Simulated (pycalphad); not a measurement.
Computed with pycalphad from the COST 507 light-alloy database (1999), at 1 atm. These are 1990s assessments: newer ones move some temperatures and phases.

Problem. Which phases does Al-75 at.% Sn hold at 392 K, with what compositions and amounts?

Solution. fcc with <0.01 at.% Sn and bct (Sn) with 99.81 at.% Sn. The lever rule gives (75 − 0.0)/(99.8 − 0.0) = 0.75 of bct (Sn) and 0.25 of fcc.

Problem. Which phases does Al-75 at.% Sn hold at 600 K, with what compositions and amounts?

Solution. fcc with 0.02 at.% Sn and liquid with 94.1 at.% Sn. The lever rule gives (75 − 0.0)/(94.1 − 0.0) = 0.80 of liquid and 0.20 of fcc.

Problem. Which phases does Al-60 at.% Sn hold at 579 K, with what compositions and amounts?

Solution. fcc with 0.02 at.% Sn and liquid with 95.2 at.% Sn. The lever rule gives (60 − 0.0)/(95.2 − 0.0) = 0.63 of liquid and 0.37 of fcc.

Problem. Which phases does Al-33 at.% Sn hold at 808 K, with what compositions and amounts?

Solution. fcc with 0.16 at.% Sn and liquid with 64.5 at.% Sn. The lever rule gives (33 − 0.2)/(64.5 − 0.2) = 0.51 of liquid and 0.49 of fcc.
